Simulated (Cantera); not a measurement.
**Adiabatic ignition**

An adiabatic, constant-volume homogeneous reactor starts with 10.6 % C2H4, 18.7 % O2, 70.6 % N2, equivalence ratio 1.7, at 1750 K and 13.0 bar.

Detailed kinetics in Cantera: GRI-Mech 3.0 (53 species, 325 reactions). GRI-Mech 3.0 was tuned for natural gas; its chemistry of ethylene as a main component is partial and can be far from experiment. The pressure lies above the range GRI-Mech 3.0 was tuned for (to about 10 atm). Above 3000 K some thermodynamic fits are extrapolated.

```tsv
t (s)	T (K)	P (bar)	x C2H4	x O2	x H2	x C2H	x CO2	x C2H6	x H2O2
6.00e-6	3409	29.4	<1e-12	0.00128	0.0722	<1e-12	0.0250	<1e-12	5.37e-7
1.66e-5	3402	29.3	<1e-12	0.00120	0.0730	<1e-12	0.0247	<1e-12	5.12e-7
4.58e-5	3401	29.3	<1e-12	0.00120	0.0730	<1e-12	0.0246	<1e-12	5.10e-7
0.000126	3401	29.3	<1e-12	0.00120	0.0730	<1e-12	0.0246	<1e-12	5.10e-7
0.000349	3401	29.3	<1e-12	0.00120	0.0730	<1e-12	0.0246	<1e-12	5.10e-7
0.000964	3401	29.3	<1e-12	0.00120	0.0730	<1e-12	0.0246	<1e-12	5.10e-7
0.00266	3401	29.3	<1e-12	0.00120	0.0730	<1e-12	0.0246	<1e-12	5.10e-7
0.00735	3401	29.3	<1e-12	0.00120	0.0730	<1e-12	0.0246	<1e-12	5.10e-7
0.0203	3401	29.3	<1e-12	0.00120	0.0730	<1e-12	0.0246	<1e-12	5.10e-7
0.0560	3401	29.3	<1e-12	0.00120	0.0730	<1e-12	0.0246	<1e-12	5.10e-7
0.155	3401	29.3	<1e-12	0.00120	0.0730	<1e-12	0.0246	<1e-12	5.10e-7
0.427	3401	29.3	<1e-12	0.00120	0.0730	<1e-12	0.0246	<1e-12	5.10e-7
1.18	3401	29.3	<1e-12	0.00120	0.0730	<1e-12	0.0246	<1e-12	5.10e-7
3.26	3401	29.3	<1e-12	0.00120	0.0730	<1e-12	0.0246	<1e-12	5.10e-7
9.00	3401	29.3	<1e-12	0.00120	0.0730	<1e-12	0.0246	<1e-12	5.10e-7
```
x: mole fraction; the columns are a selection and need not sum to one.

```yaml
time_of_steepest_temperature_rise: 1.23 µs
temperature at 9.00 s: 3401 K
equilibrium_temperature: 3401 K
x(C2H4) at 9.00 s: <1e-12 (gas-phase equilibrium <1e-12)
x(O2) at 9.00 s: 0.00120 (gas-phase equilibrium 0.00120)
x(H2) at 9.00 s: 0.0730 (gas-phase equilibrium 0.0730)
```
